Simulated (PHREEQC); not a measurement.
Predominance of Al at 25 °C: total Al 1e-05 mol/kgw, in an inert sodium salt; pH is set by adding NaOH or an inert acid, and the ionic strength runs from 0.10 to 0.63 mol/kgw over the map. No CO2 enters from the air. The second axis is log10 of total S(6) in mol/kgw; Al is present as Al, under 0.21 atm of O2. Solids allowed: Gibbsite, Basaluminite. Others were left out.  Each point names the form that holds most of the Al.

The numbers come from PHREEQC with the ion-association model, wateq4f.dat.

```
log total S(6) | pH from 1 to 9 in steps of 0.5
  -0.9 | CCCCCCCCCAAAAAAAA
  -1.4 | BCCCCCCCCAAAAAAAA
  -1.9 | BBCCCCCCAAAAAAAAA
  -2.4 | BBBBBBBBAAAAAAAAA
  -2.9 | BBBBBBBBAAAAAAAAA
  -3.4 | BBBBBBBBAAAAAAAAA
  -3.9 | BBBBBBBBAAAAAAAAA
  -4.4 | BBBBBBBBAAAAAAAAA
  -4.9 | BBBBBBBBAAAAAAAAA
  -5.4 | BBBBBBBBAAAAAAAAA
  -5.9 | BBBBBBBBAAAAAAAAA
  -6.4 | BBBBBBBBAAAAAAAAA
  -6.9 | BBBBBBBBAAAAAAAAA
```

Key: A = Gibbsite (solid), B = Al+3, C = AlSO4+.

Phases and species missing from the database can't appear, and slow reactions may keep a real system off this map.
